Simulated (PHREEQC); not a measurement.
0.36 mol of Quartz (SiO2) reacts with 1 kg of water at 60 °C by the database's rate law, with 0.38 m² per mol, salt factor 1. Oxygen is held at 0.21 atm. CO2 is held at log p = -0.5 (atm). Nothing may precipitate in this run.

All values are PHREEQC results (ion-association model, phreeqc.dat), not measurements.

Problem. Predict SI of Quartz at time (s) = 126000, 315000, 1.99e7, 3.15e7.

Solution. 
| time (s) | SI of Quartz |
|---|---|
| 126000 | -4.28 |
| 315000 | -3.88 |
| 1.99e7 | -2.08 |
| 3.15e7 | -1.89 |

Constants without temperature data keep their 25 °C values here.
